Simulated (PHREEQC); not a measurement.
PHREEQC input (ion-association model, phreeqc.dat):

```
SOLUTION 1
  temp 50
  units mol/kgw
  pH 7 charge
  F 0.07957
  N(-3) 0.05519
  Si 9.5e-05
END
```

Output (species under 1e-08 mol/kgw left out):

```
Initial solution 1.

-----------------------------Solution composition------------------------------

	Elements           Molality       Moles

	F                 7.957e-02   7.957e-02
	N(-3)             5.519e-02   5.519e-02
	Si                9.500e-05   9.500e-05

----------------------------Description of solution----------------------------

                                       pH  =   3.694      Charge balance
                                       pe  =   4.000
    Specific Conductance (µS/cm,  50°C)  = 9773
                        Density (g/cm³)  =   0.98925
                               Volume (L)  =   1.01343
                        Activity of water  =   0.998
                 Ionic strength (mol/kgw)  =   5.552e-02
                       Mass of water (kg)  =   1.000e+00
                 Total alkalinity (eq/kg)  =  -2.438e-02
                       Temperature (°C)  =  50.00
                  Electrical balance (eq)  =  -5.665e-18
 Percent error, 100*(Cat-|An|)/(Cat+|An|)  =  -0.00
                               Iterations  =  13
                                  Total H  = 1.112572e+02
                                  Total O  = 5.550622e+01

----------------------------Distribution of species----------------------------

                                               Log       Log       Log    mole V
   Species          Molality    Activity  Molality  Activity     Gamma  cm³/mol

   H+              2.397e-04   2.022e-04    -3.620    -3.694    -0.074      0.00
   H2O             5.551e+01   9.978e-01     1.744    -0.001     0.000     18.23
F             7.957e-02
   F-              5.094e-02   4.057e-02    -1.293    -1.392    -0.099     -1.27
   HF              1.946e-02   1.971e-02    -1.711    -1.705     0.006     13.33
   HF2-            4.298e-03   3.469e-03    -2.367    -2.460    -0.093     22.86
   SiF6-2          9.500e-05   4.128e-05    -4.022    -4.384    -0.362     44.07
N(-3)         5.519e-02
   NH4+            5.519e-02   4.330e-02    -1.258    -1.363    -0.105     18.48
   NH3             6.113e-07   6.191e-07    -6.214    -6.208     0.006     24.87
Si            9.500e-05
   SiF6-2          9.500e-05   4.128e-05    -4.022    -4.384    -0.362     44.07

------------------------------Saturation indices-------------------------------

  Phase               SI** log IAP   log K(323 K,   1 atm)

  Chalcedony       -7.23    -10.52   -3.28  SiO2
  H2(g)           -15.50    -18.64   -3.14  H2
  H2O(g)           -0.92     -0.00    0.92  H2O
  NH3(g)           -7.53     -6.21    1.32  NH3
  O2(g)           -44.63    -47.66   -3.03  O2
  Quartz           -6.88    -10.52   -3.64  SiO2
  SiO2(a)          -7.99    -10.52   -2.52  SiO2

**For a gas, SI = log10(fugacity). Fugacity = pressure * phi / 1 atm.
  For ideal gases, phi = 1.
```

No solid was allowed to form. Constants without temperature data keep their 25 °C values here. SiF6-2 is the database's only silicon fluoride. Rows of some solids may be left out of the saturation table. The pe isn't typed and stays at its default of 4, so the indices of metals, sulfur and redox gases mean little. The printed conductance leaves out ions that have no diffusion coefficient in the database. Solids whose constants lack an enthalpy keep their 25 °C log K in the table.
